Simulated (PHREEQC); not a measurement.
PHREEQC input (ion-association model, wateq4f.dat):

```
SOLUTION 1
  temp 25
  units mol/kgw
  pH 7 charge
  S(6) 0.0091
  Ag 0.0182
  Cl 4.2e-05
  Na 4.2e-05
  N(5) 0.4
  Zn 0.2
END
```

Output (species under 1e-12 mol/kgw left out):

```
Initial solution 1.

-----------------------------Solution composition------------------------------

	Elements           Molality       Moles

	Ag                1.820e-02   1.820e-02
	Cl                4.200e-05   4.200e-05
	N(5)              4.000e-01   4.000e-01
	Na                4.200e-05   4.200e-05
	S(6)              9.100e-03   9.100e-03
	Zn                2.000e-01   2.000e-01

----------------------------Description of solution----------------------------

                                       pH  =   5.159      Charge balance
                                       pe  =   4.000
                        Activity of water  =   0.989
                 Ionic strength (mol/kgw)  =   6.029e-01
                       Mass of water (kg)  =   1.000e+00
                 Total alkalinity (eq/kg)  =   4.545e-17
                       Temperature (°C)  =  25.00
                  Electrical balance (eq)  =  -8.300e-16
 Percent error, 100*(Cat-|An|)/(Cat+|An|)  =  -0.00
                               Iterations  =   9
                                  Total H  = 1.110125e+02
                                  Total O  = 5.674263e+01

----------------------------Distribution of species----------------------------

                                               Log       Log       Log    mole V
   Species          Molality    Activity  Molality  Activity     Gamma  cm³/mol

   H+              9.137e-06   6.929e-06    -5.039    -5.159    -0.120      0.00
   OH-             2.314e-09   1.430e-09    -8.636    -8.845    -0.209     (0)
   H2O             5.551e+01   9.895e-01     1.744    -0.005     0.000     18.07
Ag            1.820e-02
   Ag+             1.666e-02   1.233e-02    -1.778    -1.909    -0.131     (0)
   AgNO3           1.309e-03   1.504e-03    -2.883    -2.823     0.060     (0)
   AgSO4-          1.931e-04   1.430e-04    -3.714    -3.845    -0.131     (0)
   AgCl            3.854e-05   4.428e-05    -4.414    -4.354     0.060     (0)
   AgCl2-          1.154e-08   8.541e-09    -7.938    -8.068    -0.131     (0)
   AgOH            1.533e-09   1.761e-09    -8.815    -8.754     0.060     (0)
Cl            4.200e-05
   AgCl            3.854e-05   4.428e-05    -4.414    -4.354     0.060     (0)
   Cl-             3.058e-06   1.929e-06    -5.515    -5.715    -0.200     (0)
   ZnCl+           3.748e-07   2.386e-07    -6.426    -6.622    -0.196     (0)
   AgCl2-          1.154e-08   8.541e-09    -7.938    -8.068    -0.131     (0)
   ZnOHCl          3.649e-10   4.193e-10    -9.438    -9.378     0.060     (0)
N(5)          4.000e-01
   NO3-            3.987e-01   2.378e-01    -0.399    -0.624    -0.224     (0)
   AgNO3           1.309e-03   1.504e-03    -2.883    -2.823     0.060     (0)
Na            4.200e-05
   Na+             4.187e-05   2.959e-05    -4.378    -4.529    -0.151     (0)
   NaSO4-          1.294e-07   8.817e-08    -6.888    -7.055    -0.167     (0)
S(6)          9.100e-03
   ZnSO4           5.577e-03   6.408e-03    -2.254    -2.193     0.060     (0)
   SO4-2           3.123e-03   5.946e-04    -2.505    -3.226    -0.720     (0)
   AgSO4-          1.931e-04   1.430e-04    -3.714    -3.845    -0.131     (0)
   Zn(SO4)2-2      1.032e-04   3.097e-05    -3.986    -4.509    -0.523     (0)
   HSO4-           6.124e-07   4.005e-07    -6.213    -6.397    -0.184     (0)
   NaSO4-          1.294e-07   8.817e-08    -6.888    -7.055    -0.167     (0)
Zn            2.000e-01
   Zn+2            1.943e-01   4.597e-02    -0.712    -1.338    -0.626     (0)
   ZnSO4           5.577e-03   6.408e-03    -2.254    -2.193     0.060     (0)
   Zn(SO4)2-2      1.032e-04   3.097e-05    -3.986    -4.509    -0.523     (0)
   ZnOH+           9.725e-06   7.198e-06    -5.012    -5.143    -0.131     (0)
   ZnCl+           3.748e-07   2.386e-07    -6.426    -6.622    -0.196     (0)
   Zn(OH)2         1.027e-08   1.180e-08    -7.988    -7.928     0.060     (0)
   ZnOHCl          3.649e-10   4.193e-10    -9.438    -9.378     0.060     (0)

------------------------------Saturation indices-------------------------------

  Phase               SI** log IAP   log K(298 K,   1 atm)

  Ag2O             -6.08      6.50   12.58  Ag2O
  AgMetal           7.60     -5.91  -13.51  Ag
  Bianchite        -2.83     -4.59   -1.76  ZnSO4:6H2O
  Cerargyrite       2.13     -7.62   -9.75  AgCl
  Goslarite        -2.64     -4.60   -1.96  ZnSO4:7H2O
  H2(g)           -18.32    -21.47   -3.15  H2
  H2O(g)           -1.51     -0.00    1.51  H2O
  Halite          -11.83    -10.24    1.58  NaCl
  Mirabilite      -11.22    -12.33   -1.11  Na2SO4:10H2O
  O2(g)           -46.56    -49.45   -2.89  O2
  Thenardite      -12.10    -12.28   -0.18  Na2SO4
  Zincite(c)       -2.16      8.98   11.14  ZnO
  Zincosite        -7.57     -4.56    3.01  ZnSO4
  Zn(NO3)2:6H2O    -6.05     -2.61    3.44  Zn(NO3)2:6H2O
  Zn(OH)2-a        -3.48      8.97   12.45  Zn(OH)2
  Zn(OH)2-b        -2.78      8.97   11.75  Zn(OH)2
  Zn(OH)2-c        -3.23      8.97   12.20  Zn(OH)2
  Zn(OH)2-e        -2.53      8.97   11.50  Zn(OH)2
  Zn(OH)2-g        -2.74      8.97   11.71  Zn(OH)2
  Zn2(OH)2SO4      -3.09      4.41    7.50  Zn2(OH)2SO4
  Zn2(OH)3Cl       -8.13      7.07   15.20  Zn2(OH)3Cl
  Zn3O(SO4)2      -19.17     -0.15   19.02  ZnO:2ZnSO4
  Zn4(OH)6SO4      -6.05     22.35   28.40  Zn4(OH)6SO4
  Zn5(OH)8Cl2     -15.38     23.12   38.50  Zn5(OH)8Cl2
  ZnCl2           -19.80    -12.77    7.03  ZnCl2
  ZnMetal         -35.09     -9.34   25.76  Zn
  ZnO(a)           -2.33      8.98   11.31  ZnO
  ZnSO4:H2O        -4.00     -4.57   -0.57  ZnSO4:H2O

**For a gas, SI = log10(fugacity). Fugacity = pressure * phi / 1 atm.
  For ideal gases, phi = 1.
```

No solid was allowed to form. Saturation is exceeded, for instance for Cerargyrite; the values hold only as long as no solid forms. Rows of some solids may be left out of the saturation table. The pe isn't typed and stays at its default of 4, so the indices of metals, sulfur and redox gases mean little.
